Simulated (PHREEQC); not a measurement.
TMAH is added in steps, without added water, to 1 kg of water holding 0.12 mol H3PO4, 0.0053 mol NH3 and 0.0033 mol KCl, at 20 °C. O2 is buffered at 0.21 atm. The system is closed to CO2. Nothing may precipitate in this run.

Base run: PHREEQC, ion-association model, wateq4f.dat. Each further column changes one thing. The table gives HPO4-2 (mol/kgw).

```tsv
TMAH added (mol)	base	metal-ligand complexes left out	Debye-Hückel limiting law	Davies equation for every ion	all activity coefficients set to 1
0	1.38e-7	1.38e-7	1.76e-7	1.44e-7	7.41e-8
0.04	6.44e-7	6.44e-7	8.35e-7	6.59e-7	3.68e-7
0.08	3.42e-6	3.42e-6	4.56e-6	3.44e-6	1.98e-6
0.12	0.00531	0.00533	0.00534	0.00531	0.00528
0.16	0.0451	0.0452	0.0451	0.0451	0.0449
0.2	0.0848	0.0850	0.0849	0.0848	0.0845
0.24	0.117	0.118	0.116	0.117	0.118
0.28	0.0812	0.0813	0.0792	0.0816	0.0856
0.32	0.0456	0.0457	0.0403	0.0472	0.0573
```

(CH3)4N+ isn't in the database: it is added as a free cation with an ion size of 4 Å. H3PO4, which wateq4f.dat lacks, is added to it with the constant of phreeqc.dat.
